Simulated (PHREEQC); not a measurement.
Acid mine or pickling water

Synthetic water in mg/L, 25 °C, pH 2.24, pe 11.1:

| constituent | mg/L |
|---|---|
| Na | 33.2 |
| K | 75.3 |
| Ca | 38.9 |
| Mg | 17.7 |
| Cl | 29.4 |
| S(6) as SO4 | 852 |
| Cd | 0.208 |
| Zn | 2.99 |
| B | 0.0721 |

Valence states are taken as typed.

Equilibrium calculation in PHREEQC: ion-association model, wateq4f.dat.

### Question
Give the saturation index SI = log(IAP/K) of Goslarite (ZnSO4:7H2O), Gypsum (CaSO4:2H2O), Epsomite (MgSO4:7H2O), before anything precipitates. Which could form?

### Answer
Goslarite -5.25; Gypsum -1.28; Epsomite -3.86. All of them are undersaturated. (pH 2.24.)
